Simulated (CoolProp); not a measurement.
A single-stage vapour-compression cycle with the fluid: evaporating at 223.15 K (dew point), condensing at 243.15 K (bubble point), superheat 8 K, subcooling 2 K, compressor efficiency 0.7, no pressure losses. The same conditions are run with several fluids, on thermodynamics alone (safety and materials aside).

The numbers come from the reference Helmholtz-energy equation of state of each fluid (R22: Kamei 1995; ammonia: Gao 2020; hydrogen chloride: Thol 2018; R1234ze(E): Thol 2016; R124: de Vries 1995; isobutane: Bücker 2006) in CoolProp.

```tsv
fluid	cooling COP	pressure ratio	discharge temperature (K)	refrigerating effect (kJ/kg)	volumetric capacity (kJ/m³)
R22	7.21	2.54	284.4	224	667
ammonia	6.95	2.93	325.0	1350	496
hydrogen chloride	6.86	2.05	300.0	378	4090
R1234ze(E)	7.34	2.92	265.8	196	246
R124	7.35	3.00	267.1	169	180
isobutane	7.38	2.78	266.7	370	190
```
